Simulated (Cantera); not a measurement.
# Titanium nitride, carbide and oxide coatings: Ti(NMe₂)₄ + H₂O + N₂

Charge: 1 mol Ti(NMe₂)₄, 2.4 mol H₂O, 12 mol N₂, held at 19.5 Torr.

Equilibrium computed with Cantera from the NASA thermochemical tables; the gas is ideal and each condensed phase is pure. Candidate condensed phases: C, C₆H₆, C₇H₈, C₈H₁₈, H₂O, Ti, TiC, TiN, TiO, TiO₂, Ti₂O₃, Ti₃O₅, Ti₄O₇; 139 gas species. The feed counts by its element totals alone. Mutual solubility and eutectic melting of coexisting phases are not modelled. TiN: taken at fixed stoichiometry. Condensed phases not in the tables: Magnéli phases beyond Ti₄O₇. Equilibrium is a limit: real reactors are often held back by kinetics, nucleation or transport.

```json
[
 {"T (°C)": "802", "x H₂": "0.487", "x N₂": "0.467", "x CO": "0.0461", "x CH₄": "0.000278", "x HCN": "7.56e-6", "n C(graphite)": "6.63", "n TiN(s)": "0.409", "n Ti₄O₇(s)": "0.148"},
 {"T (°C)": "827", "x H₂": "0.478", "x N₂": "0.450", "x CO": "0.0718", "x CH₄": "0.000213", "x HCN": "1.03e-5", "n C(graphite)": "5.83", "n TiN(s)": "0.866", "n Ti₄O₇(s)": "0.0334"},
 {"T (°C)": "852", "x H₂": "0.475", "x N₂": "0.446", "x CO": "0.0791", "x CH₄": "0.000169", "x HCN": "1.41e-5", "n C(graphite)": "5.60", "n TiN(s)": "1.00", "n Ti₄O₇(s)": "0"},
 {"T (°C)": "877", "x H₂": "0.475", "x N₂": "0.446", "x CO": "0.0792", "x CH₄": "0.000137", "x HCN": "1.92e-5", "n C(graphite)": "5.60", "n TiN(s)": "1.00", "n Ti₄O₇(s)": "0"},
 {"T (°C)": "902", "x H₂": "0.475", "x N₂": "0.446", "x CO": "0.0792", "x CH₄": "0.000112", "x HCN": "2.58e-5", "n C(graphite)": "5.60", "n TiN(s)": "1.00", "n Ti₄O₇(s)": "0"},
 {"T (°C)": "927", "x H₂": "0.475", "x N₂": "0.446", "x CO": "0.0792", "x CH₄": "9.27e-5", "x HCN": "3.43e-5", "n C(graphite)": "5.60", "n TiN(s)": "1.00", "n Ti₄O₇(s)": "0"},
 {"T (°C)": "952", "x H₂": "0.475", "x N₂": "0.446", "x CO": "0.0792", "x CH₄": "7.71e-5", "x HCN": "4.50e-5", "n C(graphite)": "5.60", "n TiN(s)": "1.00", "n Ti₄O₇(s)": "0"},
 {"T (°C)": "977", "x H₂": "0.475", "x N₂": "0.446", "x CO": "0.0792", "x CH₄": "6.45e-5", "x HCN": "5.83e-5", "n C(graphite)": "5.60", "n TiN(s)": "1.00", "n Ti₄O₇(s)": "0"},
 {"T (°C)": "1002", "x H₂": "0.475", "x N₂": "0.446", "x CO": "0.0792", "x CH₄": "5.44e-5", "x HCN": "7.49e-5", "n C(graphite)": "5.60", "n TiN(s)": "1.00", "n Ti₄O₇(s)": "0"},
 {"T (°C)": "1027", "x H₂": "0.475", "x N₂": "0.446", "x CO": "0.0792", "x CH₄": "4.62e-5", "x HCN": "9.53e-5", "n C(graphite)": "5.60", "n TiN(s)": "1.00", "n Ti₄O₇(s)": "0"},
 {"T (°C)": "1052", "x H₂": "0.475", "x N₂": "0.446", "x CO": "0.0792", "x CH₄": "3.94e-5", "x HCN": "0.000120", "n C(graphite)": "5.60", "n TiN(s)": "1.00", "n Ti₄O₇(s)": "0"},
 {"T (°C)": "1077", "x H₂": "0.475", "x N₂": "0.445", "x CO": "0.0792", "x CH₄": "3.38e-5", "x HCN": "0.000150", "n C(graphite)": "5.59", "n TiN(s)": "1.00", "n Ti₄O₇(s)": "0"}
]
```
x: gas mole fraction; n: condensed amount in mol.

From 802 °C to 827 °C the condensed part is C(graphite) + TiN(s) + Ti₄O₇(s). From 852 °C to 1077 °C the condensed part is C(graphite) + TiN(s).
